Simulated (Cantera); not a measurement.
Predominance diagram of Fe at 1475 K against the partial pressures of O₂ and S₂ (log10, bar). Source: NASA polynomial tables (part measured, part estimated), evaluated in Cantera. Candidates: Fe(γ), FeO(s), FeS(l), Fe₂O₃(s), Fe₃O₄(s). Only these pure phases compete in this equilibrium. FeO, FeS: taken at fixed stoichiometry.

```
log p(S₂) \ log p(O₂)
        columns: -14, -12.9, -11.9, -10.8, -9.7, -8.6, -7.6, -6.5, -5.4, -4.4, -3.3, -2.2, -1.1, -0.1, 1
      0  A A A A A A B B B B B B B B B
   -1.1  A A A A A C D B B B B B B B B
   -2.2  A A A A C C D B B B B B B B B
   -3.3  A A A C C C D D B B B B B B B
   -4.4  A A C C C C D D B B B B B B B
   -5.5  E E C C C C D D D B B B B B B
   -6.5  E E C C C C D D D B B B B B B
   -7.6  E E C C C C D D D D B B B B B
   -8.7  E E C C C C D D D D B B B B B
   -9.8  E E C C C C D D D D D B B B B
  -10.9  E E C C C C D D D D D B B B B
    -12  E E C C C C D D D D D F B B B
```

A: FeS(l); B: out of reach (another gas would pass 10 bar, or a non-metal would condense); C: FeO(s); D: Fe₃O₄(s); E: Fe(γ); F: Fe₂O₃(s).
